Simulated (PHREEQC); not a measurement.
Part of a PHREEQC output (ion-association model, phreeqc.dat) (species under 1e-09 mol/kgw left out):

```
Initial solution 1.

-----------------------------Solution composition------------------------------

	Elements           Molality       Moles

	B                 7.900e-02   7.900e-02
	Cl                1.100e-02   1.100e-02
	Cu(2)             8.300e-02   8.300e-02
	N(5)              1.660e-01   1.660e-01

----------------------------Description of solution----------------------------

                                       pH  =   2.068      Charge balance
                                       pe  =   4.000
    Specific Conductance (µS/cm,  60°C)  = 33364
                        Density (g/cm³)  =   0.99721
                               Volume (L)  =   1.02371
                        Activity of water  =   0.994
                 Ionic strength (mol/kgw)  =   2.551e-01
                       Mass of water (kg)  =   1.000e+00
                 Total alkalinity (eq/kg)  =  -1.100e-02
                       Temperature (°C)  =  60.00
                  Electrical balance (eq)  =   3.735e-15
 Percent error, 100*(Cat-|An|)/(Cat+|An|)  =   0.00
                               Iterations  =  13
                                  Total H  = 1.112604e+02
                                  Total O  = 5.624122e+01

----------------------------Distribution of species----------------------------

                                               Log       Log       Log    mole V
   Species          Molality    Activity  Molality  Activity     Gamma  cm³/mol

   H+              1.100e-02   8.551e-03    -1.959    -2.068    -0.109      0.00
   H2O             5.551e+01   9.941e-01     1.744    -0.003     0.000     18.32
B             7.900e-02
   H3BO3           7.900e-02   8.378e-02    -1.102    -1.077     0.026     41.07
   H2BO3-          1.383e-08   9.986e-09    -7.859    -8.001    -0.141     (0)
Cl            1.100e-02
   Cl-             8.560e-03   5.833e-03    -2.068    -2.234    -0.167     18.64
   CuCl+           2.426e-03   1.661e-03    -2.615    -2.780    -0.165     -4.52
   CuCl2           6.884e-06   7.301e-06    -5.162    -5.137     0.026     58.02
Cu(2)         8.300e-02
   Cu+2            8.057e-02   2.282e-02    -1.094    -1.642    -0.548    -26.18
   CuCl+           2.426e-03   1.661e-03    -2.615    -2.780    -0.165     -4.52
   CuCl2           6.884e-06   7.301e-06    -5.162    -5.137     0.026     58.02
   CuOH+           3.876e-08   2.654e-08    -7.412    -7.576    -0.165     (0)
   Cu2(OH)2+2      2.541e-08   6.908e-09    -7.595    -8.161    -0.566     (0)
N(5)          1.660e-01
   NO3-            1.660e-01   1.089e-01    -0.780    -0.963    -0.183     32.11

------------------------------Saturation indices-------------------------------

  Phase               SI** log IAP   log K(333 K,   1 atm)

  H2(g)           -12.28    -15.42   -3.14  H2
  H2O(g)           -0.71     -0.00    0.71  H2O
  O2(g)           -48.37    -51.43   -3.06  O2

**For a gas, SI = log10(fugacity). Fugacity = pressure * phi / 1 atm.
  For ideal gases, phi = 1.
```

Question: What share of the Cu does its main species hold, and what mean charge does dissolved Cu carry?

Answer: Cu+2 holds 97 % of the Cu; over all its species the charge per Cu is 1.97.

This is a speciation only: nothing precipitates in the calculation. Species that the database lacks are ignored. Away from 25 °C the constants follow the database's enthalpies or fits; those with neither stay at their 25 °C values. Rows of some solids may be left out of the saturation table. The pe isn't typed and stays at its default of 4, so the indices of metals, sulfur and redox gases mean little. Solids whose constants lack an enthalpy keep their 25 °C log K in the table.
